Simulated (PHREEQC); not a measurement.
PHREEQC input (ion-association model, phreeqc.dat):

```
SOLUTION 1
  temp 55
  units mmol/kgw
  pH 7 charge
  Cl 34
  S(6) 2.9
  Cu(2) 2.9
END
```

Output (species under 1e-10 mol/kgw left out):

```
Initial solution 1.

-----------------------------Solution composition------------------------------

	Elements           Molality       Moles

	Cl                3.400e-02   3.400e-02
	Cu(2)             2.900e-03   2.900e-03
	S(6)              2.900e-03   2.900e-03

----------------------------Description of solution----------------------------

                                       pH  =   1.564      Charge balance
                                       pe  =   4.000
    Specific Conductance (µS/cm,  55°C)  = 21847
                        Density (g/cm³)  =   0.98673
                               Volume (L)  =   1.01517
                        Activity of water  =   0.999
                 Ionic strength (mol/kgw)  =   4.015e-02
                       Mass of water (kg)  =   1.000e+00
                 Total alkalinity (eq/kg)  =  -3.400e-02
                       Temperature (°C)  =  55.00
                  Electrical balance (eq)  =  -1.269e-14
 Percent error, 100*(Cat-|An|)/(Cat+|An|)  =  -0.00
                               Iterations  =   9
                                  Total H  = 1.110464e+02
                                  Total O  = 5.551782e+01

----------------------------Distribution of species----------------------------

                                               Log       Log       Log    mole V
   Species          Molality    Activity  Molality  Activity     Gamma  cm³/mol

   H+              3.187e-02   2.728e-02    -1.497    -1.564    -0.068      0.00
   H2O             5.551e+01   9.988e-01     1.744    -0.001     0.000     18.28
Cl            3.400e-02
   Cl-             3.358e-02   2.752e-02    -1.474    -1.560    -0.086     18.37
   CuCl+           4.033e-04   3.313e-04    -3.394    -3.480    -0.085     -4.55
   CuCl2           6.515e-06   6.575e-06    -5.186    -5.182     0.004     55.31
   CuCl3-          1.267e-09   1.041e-09    -8.897    -8.983    -0.085     (0)
Cu(2)         2.900e-03
   Cu+2            2.398e-03   1.177e-03    -2.620    -2.929    -0.309    -26.70
   CuCl+           4.033e-04   3.313e-04    -3.394    -3.480    -0.085     -4.55
   CuSO4           9.222e-05   9.307e-05    -4.035    -4.031     0.004     15.70
   CuCl2           6.515e-06   6.575e-06    -5.186    -5.182     0.004     55.31
   CuCl3-          1.267e-09   1.041e-09    -8.897    -8.983    -0.085     (0)
   CuOH+           5.247e-10   4.310e-10    -9.280    -9.366    -0.085     (0)
S(6)          2.900e-03
   HSO4-           2.128e-03   1.755e-03    -2.672    -2.756    -0.084     41.54
   SO4-2           6.797e-04   3.208e-04    -3.168    -3.494    -0.326     16.91
   CuSO4           9.222e-05   9.307e-05    -4.035    -4.031     0.004     15.70

------------------------------Saturation indices-------------------------------

  Phase               SI** log IAP   log K(328 K,   1 atm)

  H2(g)           -11.26    -14.40   -3.14  H2
  H2O(g)           -0.81     -0.00    0.81  H2O
  O2(g)           -51.74    -54.79   -3.05  O2

**For a gas, SI = log10(fugacity). Fugacity = pressure * phi / 1 atm.
  For ideal gases, phi = 1.
```

This is a speciation only: nothing precipitates in the calculation. Species that the database lacks are ignored. Constants without temperature data keep their 25 °C values here. Rows of some solids may be left out of the saturation table. The pe isn't typed and stays at its default of 4, so the indices of metals, sulfur and redox gases mean little. Solids whose constants lack an enthalpy keep their 25 °C log K in the table.
